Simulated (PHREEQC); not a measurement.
2.8 g of hydrous ferric oxide (600 m²/g; 0.2 weak and 0.005 strong sites per Fe, Dzombak-Morel constants, diffuse double layer) in 1 kg of water with 0.001 mol/kgw of an inert sodium salt and 6.3 mmol/kgw CdCl2, at 25 °C; the pH is set by adding NaOH or the inert anion's acid. Oxygen alone is held at its pressure in air (log pO2 = -0.68). No CO2 enters from the air. Nothing may precipitate in this run.

Base run: PHREEQC, ion-association model, wateq4f.dat. Each further column changes one thing. The table gives surface charge σ (C/m²).

| pH | base | background salt from 0.001 to 0.0001 mol/kgw | oxide from 2.8 to 14 g/kgw |
|---|---|---|---|
| 3 | 0.340 | 0.339 | (withheld) |
| 4.12 | 0.229 | 0.226 | 0.250 |
| 4.88 | 0.144 | 0.141 | (withheld) |
| 6 | 0.062 | 0.060 | 0.060 |
| 7.12 | 0.040 | 0.039 | (withheld) |
| 7.88 | 0.038 | 0.037 | (withheld) |
| 9 | 0.035 | 0.034 | (withheld) |

Task: What belongs in the gaps?

Result: 
- 3, oxide from 2.8 to 14 g/kgw: 0.350
- 4.88, oxide from 2.8 to 14 g/kgw: 0.155
- 7.12, oxide from 2.8 to 14 g/kgw: 0.025
- 7.88, oxide from 2.8 to 14 g/kgw: 0.010
- 9, oxide from 2.8 to 14 g/kgw: -0.007

In at least one series the solution becomes supersaturated in solids that the run did not let form, among them Cd(OH)2, CdOHCl. The oxide is taken as insoluble; below pH 4 it would dissolve.
